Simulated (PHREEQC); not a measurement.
Solution (25 °C): 48 mmol/kgw Na2S, 0.083 mmol/kgw HCl and 6.7 mmol/kgw NaAsO2. Closed to the air; pH follows from the charge balance.

Equilibrium calculation in PHREEQC: ion-association model, wateq4f.dat.

| quantity | before | after |
|---|---|---|
| pH | 12.38 | 10.68 |
| ionic strength (mol/kgw) | 0.120 | 0.00103 |
| HS- (mol/kgw) | 0.0289 | 0.000461 |
| HAsO3-2 (mol/kgw) | 6.10e-5 | 6.09e-9 |
| SI of Halite (NaCl) | -6.89 | -10.68 |
| SI of Orpiment (As2S3) | -6.96 | -7.35 |

**Question.** Name the change that produced these shifts.
A) diluted 100-fold with water
B) NaAsO2 from 0.0067 to 0.00134 mol/kgw
C) temperature from 25 to 45 °C
D) HCl from 8.3e-05 to 7.47e-05 mol/kgw
E) NaAsO2 from 0.0067 to 0.01 mol/kgw

**Answer.** A, diluted 100-fold with water

Precipitation was switched off in this run. With this much S-2 the pH rests on the database's HS-/S-2 constant; if that pK is higher, the solution is more alkaline. The database's pK near 12.9 for HS-/S-2 is now thought far too low, so its S-2 is overstated.
